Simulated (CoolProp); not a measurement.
A simple Rankine cycle with acetone: condensing at 294.15 K, boiler at 1.75 MPa, turbine inlet 461.1 K, turbine efficiency 0.6, pump efficiency 0.7, no recuperator. Each further row changes one setting.

Values from CoolProp's reference Helmholtz-energy equation of state, Lemmon 2006. It is a short technical equation, of lower accuracy than the large ones.

| case | thermal efficiency (%) | net work (kJ/kg) | heat in (kJ/kg) | turbine exit temperature (K) | volume ratio over the turbine |
|---|---|---|---|---|---|
| as stated | 16.1 | … | 730 | 346.8 | 67.5 |
| turbine inlet 481.1 K | 16.4 | 128 | 777 | 371.5 | 65.3 |
| condensing temperature 286.15 K | 16.9 | 126 | 747 | … | 95.9 |
| boiler pressure 1.22 MPa | 15.4 | … | 754 | 364.3 | 44.3 |
| turbine efficiency 0.5 | 13.3 | 97.3 | 730 | 360.4 | … |

Task: Complete the blanks.

Result: 
- as stated, net work (kJ/kg): 117
- condensing temperature 286.15 K, turbine exit temperature (K): 340.2
- boiler pressure 1.22 MPa, net work (kJ/kg): 116
- turbine efficiency 0.5, volume ratio over the turbine: 70.3
